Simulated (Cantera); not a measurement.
Input: 1 mol CH3SiCl3, 0.019 mol C2H4, 950 mol H2.

Cantera equilibrium calculation (NASA polynomials, part measured and part estimated; ideal gas, pure solids and liquids). Candidate condensed phases: C, C6H6, C7H8, C8H18, Si, SiC; 109 gas species. The feed counts by its element totals alone. The tables' values for SiCl3 are old estimates. The numbers say what is thermodynamically allowed, not how fast it happens.

What condenses at these points (T in K, P in Pa): (1825, 5200); (2125, 720); (1525, 100000); (2225, 100); (1425, 720); (2025, 100)?


```csv
T (K),P in Pa,condensed phases,Si condensed (%)
1825,5200,SiC,98.5
2125,720,gas only,0.0
1525,100000,SiC,98.8
2225,100,gas only,0.0
1425,720,C + SiC,100.0
2025,100,gas only,0.0
```
